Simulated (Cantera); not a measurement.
A closed system holds: 1 mol SiH2Cl2, a varied amount of C2H2, 160 mol H2, equilibrated at 345 Torr.

Method: chemical equilibrium by Gibbs-energy minimisation in Cantera with the NASA 1993 tables (ideal gas, pure condensed phases). Candidate condensed phases: C, C6H6, C7H8, C8H18, Si, SiC; 109 gas species. Mutual solubility and eutectic melting of coexisting phases are not modelled. The tables' values for SiCl3 are old estimates. The numbers say what is thermodynamically allowed, not how fast it happens.

Problem. What condenses at these points (T in °C, n(C2H2) in mol): (1577, 0.022); (1077, 0.18); (1677, 0.42); (1977, 0.014); (1877, 0.42); (1077, 1.5); (1077, 0.42)?

Solution. 
```csv
T (°C),n(C2H2) in mol,condensed phases,Si condensed (%)
1577,0.022,Si + SiC,92.4
1077,0.18,Si + SiC,92.7
1677,0.42,Si + SiC,91.5
1977,0.014,Si,58.0
1877,0.42,SiC,82.6
1077,1.5,C + SiC,100.0
1077,0.42,Si + SiC,92.7
```
